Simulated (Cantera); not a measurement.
A freely propagating, adiabatic, planar premixed flame of 9.51 % C2H4, 19.0 % O2, 71.5 % N2, unburnt at 450 K and 270 Torr; mixture-averaged transport, grid criteria slope 0.08 and curve 0.16, no radiation.

Model: GRI-Mech 3.0 (53 species, 325 reactions), integrated in Cantera. GRI-Mech 3.0 was tuned for natural gas; its chemistry of ethylene as a main component is partial and can be far from experiment. Burning velocities carry a grid error of a few per cent, more on coarse grids.

**Question.** Predict: laminar burning velocity; thermal thickness; peak x(H2); peak x(C2H2); peak x(HCO).

**Answer.** 
```json
{
 "laminar_burning_velocity": "157 cm/s",
 "thermal_thickness": "0.651 mm",
 "peak x(H2)": "0.0525",
 "peak x(C2H2)": "0.00867",
 "peak x(HCO)": "0.000162"
}
```
